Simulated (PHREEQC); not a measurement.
Part of a PHREEQC output (ion-association model, phreeqc.dat) (species under 1e-09 mol/kgw left out):

```
Initial solution 1.

-----------------------------Solution composition------------------------------

	Elements           Molality       Moles

	Ca                1.500e-02   1.500e-02
	Cl                3.000e-02   3.000e-02
	Na                3.400e-01   3.400e-01
	S(6)              1.700e-01   1.700e-01
	Si                1.200e-06   1.200e-06

----------------------------Description of solution----------------------------

                                       pH  =   7.237      Charge balance
                                       pe  =   4.000
    Specific Conductance (µS/cm,  25°C)  = 23784
                        Density (g/cm³)  =   1.01958
                               Volume (L)  =   1.00611
                        Activity of water  =   0.991
                 Ionic strength (mol/kgw)  =   4.423e-01
                       Mass of water (kg)  =   1.000e+00
                 Total alkalinity (eq/kg)  =   1.175e-16
                       Temperature (°C)  =  25.00
                  Electrical balance (eq)  =   6.793e-13
 Percent error, 100*(Cat-|An|)/(Cat+|An|)  =   0.00
                               Iterations  =   7
                                  Total H  = 1.110124e+02
                                  Total O  = 5.618622e+01

----------------------------Distribution of species----------------------------

                                               Log       Log       Log    mole V
   Species          Molality    Activity  Molality  Activity     Gamma  cm³/mol

   OH-             2.696e-07   1.732e-07    -6.569    -6.761    -0.192     -3.03
   H+              7.539e-08   5.794e-08    -7.123    -7.237    -0.114      0.00
   H2O             5.551e+01   9.914e-01     1.744    -0.004     0.000     18.07
Ca            1.500e-02
   CaSO4           7.922e-03   8.772e-03    -2.101    -2.057     0.044      7.50
   Ca+2            7.078e-03   1.881e-03    -2.150    -2.726    -0.575    -16.90
   CaOH+           7.307e-09   5.342e-09    -8.136    -8.272    -0.136     (0)
   CaHSO4+         4.570e-09   3.341e-09    -8.340    -8.476    -0.136     (0)
Cl            3.000e-02
   Cl-             3.000e-02   1.975e-02    -1.523    -1.705    -0.182     18.65
Na            3.400e-01
   Na+             2.995e-01   2.154e-01    -0.524    -0.667    -0.143     -0.68
   NaSO4-          4.051e-02   2.831e-02    -1.392    -1.548    -0.156     19.67
S(6)          1.700e-01
   SO4-2           1.216e-01   2.622e-02    -0.915    -1.581    -0.666     16.90
   NaSO4-          4.051e-02   2.831e-02    -1.392    -1.548    -0.156     19.67
   CaSO4           7.922e-03   8.772e-03    -2.101    -2.057     0.044      7.50
   HSO4-           2.021e-07   1.477e-07    -6.695    -6.831    -0.136     40.84
   CaHSO4+         4.570e-09   3.341e-09    -8.340    -8.476    -0.136     (0)
Si            1.200e-06
   H4SiO4          1.195e-06   1.323e-06    -5.923    -5.878     0.044     52.08
   H3SiO4-         5.108e-09   3.367e-09    -8.292    -8.473    -0.181     28.57

------------------------------Saturation indices-------------------------------

  Phase               SI** log IAP   log K(298 K,   1 atm)

  Chalcedony       -2.32     -5.87   -3.55  SiO2
  Gypsum            0.27     -4.31   -4.58  CaSO4:2H2O
  H2(g)           -22.52    -25.62   -3.10  H2
  H2O(g)           -1.51     -0.00    1.50  H2O
  Halite           -3.94     -2.37    1.57  NaCl
  O2(g)           -38.25    -41.14   -2.89  O2
  Quartz           -1.89     -5.87   -3.98  SiO2
  SiO2(a)          -3.16     -5.87   -2.71  SiO2

**For a gas, SI = log10(fugacity). Fugacity = pressure * phi / 1 atm.
  For ideal gases, phi = 1.
```

Task: What share of the S does its main species hold, and what mean charge does dissolved S carry?

Result: SO4-2 holds 72 % of the S; over all its species the charge per S is -1.67.

Precipitation was switched off in this run. Saturation is exceeded, for instance for Gypsum; the values hold only as long as no solid forms. Rows of some solids may be left out of the saturation table. The pe isn't typed and stays at its default of 4, so the indices of metals, sulfur and redox gases mean little.
